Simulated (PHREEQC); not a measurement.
Solution (20 °C): 0.13 mol/kgw BaBr2, 0.00058 mol/kgw Zn(NO3)2 and 0.011 mol/kgw AgF. Closed to the air; pH follows from the charge balance.

Computed with PHREEQC (ion-association model, wateq4f.dat).

Question: Give the saturation index SI = log(IAP/K) of Zn(OH)2-a (Zn(OH)2), Bromyrite (AgBr), before anything precipitates. Which could form?

Answer: Zn(OH)2-a -2.53; Bromyrite +2.83. Supersaturated: Bromyrite. (pH 6.88.)
